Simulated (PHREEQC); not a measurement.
A made-up water analysis in mg/kgw, 25 °C, pH 3.82, pe 12.3:

```
constituent  mg/kgw
-----------  ------
Na             1340
K             0.243
Ca              209
Mg             13.3
Cl              833
S(6) as SO4    2100
Mn(2)          32.4
```

Valence states are taken as typed.

All values are PHREEQC results (ion-association model, phreeqc.dat), not measurements.

**Question.** Give the saturation index SI = log(IAP/K) of Halite (NaCl), Gypsum (CaSO4:2H2O), before anything precipitates. Which could form?

**Answer.** Halite -4.66; Gypsum -0.42. All of them are undersaturated. (pH 3.82.)

A positive SI says that a solid can form, not how fast.
